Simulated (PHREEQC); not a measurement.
0.55 g of hydrous ferric oxide (600 m²/g; 0.2 weak and 0.005 strong sites per Fe, Dzombak-Morel constants, diffuse double layer) in 1 kg of water with 0.005 mol/kgw of an inert sodium salt, at 25 °C; the pH is set by adding NaOH or the inert anion's acid. Oxygen is held at 0.21 atm. No CO2 enters from the air. Nothing may precipitate in this run.

Base run: PHREEQC, ion-association model, wateq4f.dat. Each further column changes one thing. The table gives surface potential ψ (mV).

```
pH   base  background salt from 0.005 to 0.0005 mol/kgw  oxide from 0.55 to 2.8 g/kgw  0.00079 mol/kgw NaAsO2 added
---  ----  --------------------------------------------  ----------------------------  ----------------------------
3     214                                           234                           208                           178
3.5   206                                           228                           202                           173
4     193                                           214                           190                           164
4.5   177                                           194                           175                           153
5     158                                           172                           157                           138
5.5   137                                           147                           136                           121
6     114                                           121                           113                           101
6.5    89                                            93                            88                            80
7      62                                            64                            62                            56
7.5    34                                            35                            34                            32
8       6                                             6                             6                             6
8.5   -22                                           -23                           -22                           -20
9     -50                                           -52                           -50                           -46
```

The oxide is taken as insoluble; below pH 4 it would dissolve.
